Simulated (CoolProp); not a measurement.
The fluid at 363.69 K and 1.4 MPa is compressed adiabatically to 7.93 MPa with isentropic efficiency 0.9. The same conditions are run with several fluids, on thermodynamics alone (safety and materials aside).

Model: reference Helmholtz-energy equation of state of each fluid (nitrogen: Span 2000; R1123: Akasaka 2020; CF4 (R14): Platzer 1990), in CoolProp. The equations of Platzer and Polt are older, rougher fits.

### Question
Rank nitrogen, R1123, CF4 (R14) by work (kJ/kg), highest first.

### Answer
nitrogen (273), CF4 (R14) (72.4), R1123 (68.7)

```json
[
 {"fluid": "nitrogen", "final temperature (K)": "619.9", "final density (kg/m³)": "41.6"},
 {"fluid": "R1123", "final temperature (K)": "459.4", "final density (kg/m³)": "206"},
 {"fluid": "CF4 (R14)", "final temperature (K)": "461.2", "final density (kg/m³)": "183"}
]
```
